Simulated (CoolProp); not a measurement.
A single-stage vapour-compression cycle with the fluid: evaporating at 269.15 K (dew point), condensing at 330.15 K (bubble point), superheat 5 K, subcooling 2 K, compressor efficiency 0.7, no pressure losses. The same conditions are run with several fluids, on thermodynamics alone (safety and materials aside).

The numbers come from the reference Helmholtz-energy equation of state of each fluid (n-butane: Bücker 2006; isopentane: Lemmon 2006; R142b: Lemmon 2006; R1132(E): Akasaka 2024; R113: Marx 1992; R1234ze(E): Thol 2016) in CoolProp.

```
fluid       cooling COP  pressure ratio  discharge temperature (K)  refrigerating effect (kJ/kg)  volumetric capacity (kJ/m³)
----------  -----------  --------------  -------------------------  ----------------------------  ---------------------------
n-butane           2.34            6.70                      344.4                           252                          590
isopentane         2.37            8.68                      338.8                           239                          223
R142b              2.37            6.56                      356.3                           147                          839
R1132(E)           1.96            4.88                      373.6                           147                         3380
R113               2.45            11.1                      344.4                           109                          111
R1234ze(E)         2.15            6.37                      345.5                           109                         1080
```
